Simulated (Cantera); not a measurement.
Charge: 1 mol CH₃SiH₃, 16 mol H₂.

Cantera equilibrium calculation (NASA polynomials, part measured and part estimated; ideal gas, pure solids and liquids). Candidate condensed phases: C, C₆H₆, C₇H₈, C₈H₁₈, Si, SiC; 87 gas species. The feed counts by its element totals alone. Mutual solubility and eutectic melting of coexisting phases are not modelled. The numbers say what is thermodynamically allowed, not how fast it happens.

Stable condensed phases, one row left out:

```
T in K \ P in Pa
            100    240    560   1300   3200   7500  18000  42000 100000
   1898       A      A      A      A      A      A      A      A      A
   1848       A      A      A      A      A      A      A      A      A
   1798       A      A      A      A      A      A      A      A      A
   1748       A      A      A      A      A      A      A      A      A
   1698       A      A      A      A      A      A      A      A      A
   1648       A      A      A      A      A      A      A      A      B
   1598       A      A      A      A      A      A      A      A      B
   1548       A      A      A      A      A      A      A      A      B
   1448       A      A      A      A      A      A      A      B      B
   1398       A      A      A      A      A      A      A      B      B
```

A: SiC; B: Si + SiC.

Task: Give the row for 1498 K.

Result: 100: SiC; 240: SiC; 560: SiC; 1300: SiC; 3200: SiC; 7500: SiC; 18000: SiC; 42000: Si + SiC; 100000: Si + SiC.
